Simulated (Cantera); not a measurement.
A perfectly stirred reactor is fed with 1.99 % C3H8, 15.1 % O2, 82.9 % N2, at 0.237 atm; it is adiabatic with a 673 K inlet, and is followed from long to short residence time, starting on the burning branch (τ in s: 0.14, 0.068, 0.033, 0.016, 0.0079, 0.0038, 0.0019, 0.00091, 0.00044, 0.00022, 0.0001, 5.1e-05, 2.5e-05).

Detailed kinetics in Cantera: GRI-Mech 3.0 (53 species, 325 reactions). GRI-Mech 3.0 was tuned for natural gas; its chemistry of propane as a main component is partial and can be far from experiment.

Question: Predict: blow-out, bracketed by the residence times tried; x(C3H8) at τ = 0.140 s; x(O2) at τ = 0.140 s; x(H2O2) at τ = 0.140 s; x(CH2CO) at τ = 0.140 s; x(C2H4) at τ = 0.140 s; x(C3H8) at τ = 1.90 ms; x(O2) at τ = 1.90 ms; x(H2O2) at τ = 1.90 ms; x(CH2CO) at τ = 1.90 ms; x(C2H4) at τ = 1.90 ms.

Answer: 
```json
{
 "blow_out_bracketed_by_the_residence_times_tried": "burning at 0.910 ms, out at 0.440 ms",
 "x(C3H8) at τ = 0.140 s": "9.10e-7",
 "x(O2) at τ = 0.140 s": "0.0505",
 "x(H2O2) at τ = 0.140 s": "4.44e-8",
 "x(CH2CO) at τ = 0.140 s": "1.49e-6",
 "x(C2H4) at τ = 0.140 s": "2.59e-6",
 "x(C3H8) at τ = 1.90 ms": "2.28e-5",
 "x(O2) at τ = 1.90 ms": "0.0561",
 "x(H2O2) at τ = 1.90 ms": "2.27e-7",
 "x(CH2CO) at τ = 1.90 ms": "1.90e-5",
 "x(C2H4) at τ = 1.90 ms": "4.29e-5"
}
```
